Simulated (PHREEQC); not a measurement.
Part of a PHREEQC output (ion-association model, phreeqc.dat) (species under 1e-09 mol/kgw left out):

```
Initial solution 1.

-----------------------------Solution composition------------------------------

	Elements           Molality       Moles

	Cl                2.800e-02   2.800e-02
	Cu(2)             3.400e-02   3.400e-02
	N(5)              4.300e-02   4.300e-02
	Na                2.800e-02   2.800e-02
	S(6)              3.400e-02   3.400e-02

----------------------------Description of solution----------------------------

                                       pH  =   1.615      Charge balance
                                       pe  =   4.000
    Specific Conductance (µS/cm,  25°C)  = 17507
                        Density (g/cm³)  =   1.00485
                               Volume (L)  =   1.00490
                        Activity of water  =   0.997
                 Ionic strength (mol/kgw)  =   1.481e-01
                       Mass of water (kg)  =   1.000e+00
                 Total alkalinity (eq/kg)  =  -4.300e-02
                       Temperature (°C)  =  25.00
                  Electrical balance (eq)  =   4.495e-12
 Percent error, 100*(Cat-|An|)/(Cat+|An|)  =   0.00
                               Iterations  =   8
                                  Total H  = 1.110554e+02
                                  Total O  = 5.577122e+01

----------------------------Distribution of species----------------------------

                                               Log       Log       Log    mole V
   Species          Molality    Activity  Molality  Activity     Gamma  cm³/mol

   H+              3.001e-02   2.429e-02    -1.523    -1.615    -0.092      0.00
   H2O             5.551e+01   9.968e-01     1.744    -0.001     0.000     18.07
Cl            2.800e-02
   Cl-             2.732e-02   2.016e-02    -1.564    -1.696    -0.132     18.40
   CuCl+           6.740e-04   4.992e-04    -3.171    -3.302    -0.130      1.04
   CuCl2           5.222e-06   5.403e-06    -5.282    -5.267     0.015     31.02
Cu(2)         3.400e-02
   Cu+2            2.573e-02   9.202e-03    -1.590    -2.036    -0.446    -25.85
   CuSO4           7.595e-03   7.859e-03    -2.119    -2.105     0.015     13.09
   CuCl+           6.740e-04   4.992e-04    -3.171    -3.302    -0.130      1.04
   CuCl2           5.222e-06   5.403e-06    -5.282    -5.267     0.015     31.02
   CuOH+           5.099e-09   3.777e-09    -8.293    -8.423    -0.130     (0)
N(5)          4.300e-02
   NO3-            4.300e-02   3.099e-02    -1.367    -1.509    -0.142     29.84
Na            2.800e-02
   Na+             2.743e-02   2.093e-02    -1.562    -1.679    -0.117     -1.01
   NaSO4-          5.740e-04   4.388e-04    -3.241    -3.358    -0.117     16.96
S(6)          3.400e-02
   HSO4-           1.299e-02   9.878e-03    -1.886    -2.005    -0.119     40.60
   SO4-2           1.284e-02   4.183e-03    -1.892    -2.379    -0.487     15.85
   CuSO4           7.595e-03   7.859e-03    -2.119    -2.105     0.015     13.09
   NaSO4-          5.740e-04   4.388e-04    -3.241    -3.358    -0.117     16.96

------------------------------Saturation indices-------------------------------

  Phase               SI** log IAP   log K(298 K,   1 atm)

  H2(g)           -11.28    -14.38   -3.10  H2
  H2O(g)           -1.50     -0.00    1.50  H2O
  Halite           -4.94     -3.37    1.57  NaCl
  O2(g)           -60.73    -63.62   -2.89  O2

**For a gas, SI = log10(fugacity). Fugacity = pressure * phi / 1 atm.
  For ideal gases, phi = 1.
```

Question: What share of the Cl does its main species hold, and what mean charge does dissolved Cl carry?

Answer: Cl- holds 98 % of the Cl; over all its species the charge per Cl is -0.95.

This is a speciation only: nothing precipitates in the calculation. Complexes and solids missing from the database can't appear. Rows of some solids may be left out of the saturation table. The pe isn't typed and stays at its default of 4, so the indices of metals, sulfur and redox gases mean little.
